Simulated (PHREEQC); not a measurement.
Part of a PHREEQC output (ion-association model, phreeqc.dat) (species under 1e-09 mol/kgw left out):

```
Initial solution 1.

-----------------------------Solution composition------------------------------

	Elements           Molality       Moles

	Ca                4.200e-02   4.200e-02
	Cl                7.000e-03   7.000e-03
	Mn(2)             3.500e-03   3.500e-03
	N(5)              8.400e-02   8.400e-02

----------------------------Description of solution----------------------------

                                       pH  =   6.822      Charge balance
                                       pe  =   4.000
    Specific Conductance (µS/cm,  15°C)  = 6968
                        Density (g/cm³)  =   1.00468
                               Volume (L)  =   1.00264
                        Activity of water  =   0.998
                 Ionic strength (mol/kgw)  =   1.364e-01
                       Mass of water (kg)  =   1.000e+00
                 Total alkalinity (eq/kg)  =  -2.949e-18
                       Temperature (°C)  =  15.00
                  Electrical balance (eq)  =  -8.401e-14
 Percent error, 100*(Cat-|An|)/(Cat+|An|)  =  -0.00
                               Iterations  =   4
                                  Total H  = 1.110124e+02
                                  Total O  = 5.575822e+01

----------------------------Distribution of species----------------------------

                                               Log       Log       Log    mole V
   Species          Molality    Activity  Molality  Activity     Gamma  cm³/mol

   H+              1.848e-07   1.506e-07    -6.733    -6.822    -0.089      0.00
   OH-             4.055e-08   3.005e-08    -7.392    -7.522    -0.130     -4.19
   H2O             5.551e+01   9.977e-01     1.744    -0.001     0.000     18.03
Ca            4.200e-02
   Ca+2            4.200e-02   1.526e-02    -1.377    -1.816    -0.440    -17.57
   CaOH+           2.185e-08   1.678e-08    -7.661    -7.775    -0.115     (0)
Cl            7.000e-03
   Cl-             6.964e-03   5.205e-03    -2.157    -2.284    -0.127     17.97
   MnCl+           3.543e-05   2.715e-05    -4.451    -4.566    -0.116     -5.93
   MnCl2           5.979e-08   6.169e-08    -7.223    -7.210     0.014    100.17
Mn(2)         3.500e-03
   Mn+2            3.445e-03   1.281e-03    -2.463    -2.893    -0.430    -18.16
   MnCl+           3.543e-05   2.715e-05    -4.451    -4.566    -0.116     -5.93
   Mn(NO3)2        1.906e-05   1.966e-05    -4.720    -4.706     0.014     44.09
   MnOH+           1.224e-07   9.381e-08    -6.912    -7.028    -0.116     (0)
   MnCl2           5.979e-08   6.169e-08    -7.223    -7.210     0.014    100.17
N(5)          8.400e-02
   NO3-            8.396e-02   6.139e-02    -1.076    -1.212    -0.136     28.69
   Mn(NO3)2        1.906e-05   1.966e-05    -4.720    -4.706     0.014     44.09

------------------------------Saturation indices-------------------------------

  Phase               SI** log IAP   log K(288 K,   1 atm)

  H2(g)           -21.68    -24.75   -3.07  H2
  H2O(g)           -1.77     -0.00    1.77  H2O
  Hausmannite      -9.69     53.90   63.59  Mn3O4
  Manganite        -3.77     21.57   25.34  MnOOH
  O2(g)           -43.41    -46.22   -2.81  O2
  Pyrochroite      -4.45     10.75   15.20  Mn(OH)2
  Pyrolusite      -10.64     32.39   43.04  MnO2:H2O

**For a gas, SI = log10(fugacity). Fugacity = pressure * phi / 1 atm.
  For ideal gases, phi = 1.
```

### Question
What share of the Mn does its main species hold, and what mean charge does dissolved Mn carry?

### Answer
Mn+2 holds 98 % of the Mn; over all its species the charge per Mn is 1.98.

No solid was allowed to form. Rows of some solids may be left out of the saturation table. The pe isn't typed and stays at its default of 4, so the indices of metals, sulfur and redox gases mean little. Solids whose constants lack an enthalpy keep their 25 °C log K in the table.
